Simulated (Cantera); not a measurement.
A perfectly stirred reactor is fed with C2H6 : O2 : N2 = 1 : 7.29 : 27.4 (molar parts), equivalence ratio 0.48, at 4.93 atm; it is adiabatic with a 475 K inlet, and is followed from long to short residence time, starting on the burning branch (τ in s: 0.4, 0.093, 0.022, 0.005, 0.0012, 0.00027, 6.3e-05, 1.5e-05, 3.4e-06).

Detailed kinetics in Cantera: GRI-Mech 3.0 (53 species, 325 reactions).

Q: Predict: blow-out, bracketed by the residence times tried; x(C2H6) at τ = 0.400 s; x(O2) at τ = 0.400 s; x(C2H2) at τ = 0.400 s; x(C2H4) at τ = 0.400 s; x(H) at τ = 0.400 s; x(C2H6) at τ = 1.20 ms; x(O2) at τ = 1.20 ms; x(C2H2) at τ = 1.20 ms; x(C2H4) at τ = 1.20 ms; x(H) at τ = 1.20 ms.

A: 
* **blow-out, bracketed by the residence times tried**: burning at 1.20 ms, out at 0.270 ms
* **x(C2H6) at τ = 0.400 s**: 5.80e-7
* **x(O2) at τ = 0.400 s**: 0.105
* **x(C2H2) at τ = 0.400 s**: 1.00e-6
* **x(C2H4) at τ = 0.400 s**: 2.12e-6
* **x(H) at τ = 0.400 s**: 1.84e-7
* **x(C2H6) at τ = 1.20 ms**: 3.97e-5
* **x(O2) at τ = 1.20 ms**: 0.107
* **x(C2H2) at τ = 1.20 ms**: 7.95e-6
* **x(C2H4) at τ = 1.20 ms**: 8.62e-5
* **x(H) at τ = 1.20 ms**: 3.31e-5
